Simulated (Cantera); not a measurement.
An isothermal, constant-pressure homogeneous reactor starts with C2H4 : O2 : N2 = 0.0038 : 0.0079 : 1 (molar parts), equivalence ratio 1.4, at 1175 K and 3380 Torr. Integrator tolerance rtol = 1e-08.

Cantera simulation using GRI-Mech 3.0 (53 species, 325 reactions); the numbers are that mechanism's predictions, not measurements. GRI-Mech 3.0 was tuned for natural gas; its chemistry of ethylene as a main component is partial and can be far from experiment.

Problem. What does this change do: pressure from 3380 Torr to 1280 Torr?

Solution. 
```tsv
quantity	before	after
x(C2H4) at 40.0 s	9.29e-7 (gas-phase equilibrium <1e-12)	3.07e-7 (gas-phase equilibrium <1e-12)
x(O2) at 40.0 s	2.32e-7 (gas-phase equilibrium <1e-12)	3.35e-7 (gas-phase equilibrium <1e-12)
x(CH4) at 40.0 s	6.64e-5 (gas-phase equilibrium 3.76e-10)	3.48e-5 (gas-phase equilibrium 5.37e-11)
x(CH2O) at 40.0 s	2.38e-10 (gas-phase equilibrium 2.64e-11)	1.38e-10 (gas-phase equilibrium 9.96e-12)
x(CO) at 40.0 s	0.00499 (gas-phase equilibrium 0.00368)	0.00491 (gas-phase equilibrium 0.00368)
x(NO) at 40.0 s	6.92e-10 (gas-phase equilibrium 1.86e-12)	1.04e-8 (gas-phase equilibrium 3.02e-12)
```
